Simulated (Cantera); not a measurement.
Cantera run:

```python
import numpy as np
import cantera as ct

gas_names = [...]  # 87 gases of nasa_gas.yaml made of C, H, Si
cond_names = """
    C(gr) C6H6(L) C7H8(L) C8H18(L),n-octa Si(cr) Si(L) SiC(b)
""".split()


# ... load() reads the species with a 1 bar reference pressure and builds the phases ...
atoms = {
    'CH3SiH3': {'C': 1, 'H': 6, 'Si': 1},
    'C2H4': {'C': 2, 'H': 4},
    'H2': {'H': 2},
}
top_T = {'C(gr)': 4500, 'SiC(b)': 3050}  # K; cautious upper limits of use, not melting points


# ... equilibrate(T, P, feed) seeds the gas with the atoms and calls Mixture.equilibrate('TP', solver="vcs", rtol=1e-11, max_steps=5000) ...
results = []
P = 20000  # Pa
for T in [1325, 1350, 1375, 1400, 1425, 1450, 1475, 1500, 1525, 1550]:
    for m in [0.036, 0.058, 0.092, 0.15, 0.24, 0.38, 0.6]:
        feed = {'CH3SiH3': 1, 'C2H4': m, 'H2': 210}  # mol
        mix = equilibrate(T, P, feed)
        results.append((T, P, feed, dict(zip(mix.species_names, mix.species_moles))))

for T, P, feed, n in results:
    print(f"{T:7g} {feed['C2H4']:10.4g}  " + (" + ".join(c for c in cond_names if n.get(c, 0) > 1e-12) or "gas only"))
```

It prints:

```
   1325      0.036  SiC(b)
   1325      0.058  SiC(b)
   1325      0.092  SiC(b)
   1325       0.15  C(gr) + SiC(b)
   1325       0.24  C(gr) + SiC(b)
   1325       0.38  C(gr) + SiC(b)
   1325        0.6  C(gr) + SiC(b)
   1350      0.036  SiC(b)
   1350      0.058  SiC(b)
   1350      0.092  SiC(b)
   1350       0.15  C(gr) + SiC(b)
   1350       0.24  C(gr) + SiC(b)
   1350       0.38  C(gr) + SiC(b)
   1350        0.6  C(gr) + SiC(b)
   1375      0.036  SiC(b)
   1375      0.058  SiC(b)
   1375      0.092  SiC(b)
   1375       0.15  C(gr) + SiC(b)
   1375       0.24  C(gr) + SiC(b)
   1375       0.38  C(gr) + SiC(b)
   1375        0.6  C(gr) + SiC(b)
   1400      0.036  SiC(b)
   1400      0.058  SiC(b)
   1400      0.092  SiC(b)
   1400       0.15  C(gr) + SiC(b)
   1400       0.24  C(gr) + SiC(b)
   1400       0.38  C(gr) + SiC(b)
   1400        0.6  C(gr) + SiC(b)
   1425      0.036  SiC(b)
   1425      0.058  SiC(b)
   1425      0.092  C(gr) + SiC(b)
   1425       0.15  C(gr) + SiC(b)
   1425       0.24  C(gr) + SiC(b)
   1425       0.38  C(gr) + SiC(b)
   1425        0.6  C(gr) + SiC(b)
   1450      0.036  SiC(b)
   1450      0.058  SiC(b)
   1450      0.092  C(gr) + SiC(b)
   1450       0.15  C(gr) + SiC(b)
   1450       0.24  C(gr) + SiC(b)
   1450       0.38  C(gr) + SiC(b)
   1450        0.6  C(gr) + SiC(b)
   1475      0.036  SiC(b)
   1475      0.058  SiC(b)
   1475      0.092  C(gr) + SiC(b)
   1475       0.15  C(gr) + SiC(b)
   1475       0.24  C(gr) + SiC(b)
   1475       0.38  C(gr) + SiC(b)
   1475        0.6  C(gr) + SiC(b)
   1500      0.036  SiC(b)
   1500      0.058  C(gr) + SiC(b)
   1500      0.092  C(gr) + SiC(b)
   1500       0.15  C(gr) + SiC(b)
   1500       0.24  C(gr) + SiC(b)
   1500       0.38  C(gr) + SiC(b)
   1500        0.6  C(gr) + SiC(b)
   1525      0.036  SiC(b)
   1525      0.058  C(gr) + SiC(b)
   1525      0.092  C(gr) + SiC(b)
   1525       0.15  C(gr) + SiC(b)
   1525       0.24  C(gr) + SiC(b)
   1525       0.38  C(gr) + SiC(b)
   1525        0.6  C(gr) + SiC(b)
   1550      0.036  SiC(b)
   1550      0.058  C(gr) + SiC(b)
   1550      0.092  C(gr) + SiC(b)
   1550       0.15  C(gr) + SiC(b)
   1550       0.24  C(gr) + SiC(b)
   1550       0.38  C(gr) + SiC(b)
   1550        0.6  C(gr) + SiC(b)
```

These are equilibrium values from Cantera (NASA tables, ideal gas, pure condensed phases), not measurements of a reactor. The feed counts by its element totals alone.
